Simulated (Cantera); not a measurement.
**SiCl4 + C2H4 + H2 (silicon carbide growth)**

A closed system holds: 1 mol SiCl4, 0.6 mol C2H4, a varied amount of H2, held at 31.0 mbar.

Method: chemical equilibrium by Gibbs-energy minimisation in Cantera with the NASA 1993 tables (ideal gas, pure condensed phases). Candidate condensed phases: C, C6H6, C7H8, C8H18, Si, SiC; 109 gas species. The tables' values for SiCl3 are old estimates. The numbers say what is thermodynamically allowed, not how fast it happens.

Stable condensed phases:

```
T in K \ n(H2) in mol
          68  87 110 150 190 240 310 410
   2148    A   B   B   B   B   B   B   B
   2048    A   A   A   B   B   B   B   B
   1948    A   A   A   A   A   B   B   B
   1848    A   A   A   A   A   A   A   B
   1748    A   A   A   A   A   A   A   A
   1648    A   A   A   A   A   A   A   A
   1548    A   A   A   A   A   A   A   A
   1448    A   A   A   A   A   A   A   A
   1348    A   A   A   A   A   A   A   A
   1248    A   A   A   A   A   A   A   A
   1148    A   A   A   A   A   A   B   B
```

A: C + SiC; B: SiC.
